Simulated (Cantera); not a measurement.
An isothermal, constant-pressure homogeneous reactor starts with 0.830 % C₂H₆, 3.81 % O₂, 95.4 % N₂, equivalence ratio 0.76, at 1325 K and 1.00 bar.

Detailed kinetics in Cantera: GRI-Mech 3.0 (53 species, 325 reactions). The temperature is held fixed by assumption; the heat of reaction is taken as removed at once.

One state of this run: x C₂H₆ = <1e-12; x O₂ = 0.00907; x NO = 2.52e-6; x CH₃ = <1e-12; x CH₂CO = <1e-12; x CO₂ = 0.0165. x: mole fraction; the columns are a selection and need not sum to one.

Question: Which value of t (s) does it belong to?
(A) 1.00e-5
(B) 0.0711
(C) 0.000843
(D) 0.000278

Answer: B, 0.0711
